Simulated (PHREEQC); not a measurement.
Model water analysis in mg/kgw, 20 °C, pH 7.01: Na 2440; K 595; Ca 169; Mg 108; Cl 2710; S(6) as SO4 2410; Alkalinity as HCO3 441; Mn(2) 43.3; Fe(2) 1.59; Ba 2.75; Sr 74.5.

Valence states are taken as typed.

All values are PHREEQC results (ion-association model, phreeqc.dat), not measurements.

```json
{
  "ionic_strength": "0.154 mol/kgw",
  "specific_conductance": "11100 µS/cm",
  "density": "1.005 g/cm³",
  "charge_balance_error": "3.2 %"
}
```

```tsv
species	molality	activity	log γ
Na+	0.103	0.0785	-0.118
Cl-	0.0764	0.0563	-0.133
SO4-2	0.0187	0.00606	-0.489
K+	0.0147	0.0108	-0.135
HCO3-	0.00663	0.00506	-0.117
Ca+2	0.00306	0.00107	-0.458
NaSO4-	0.00302	0.00231	-0.117
```

Precipitation was switched off in this run. The solution is supersaturated, for example in Barite, Rhodochrosite, so a real one may precipitate; this is no full list.
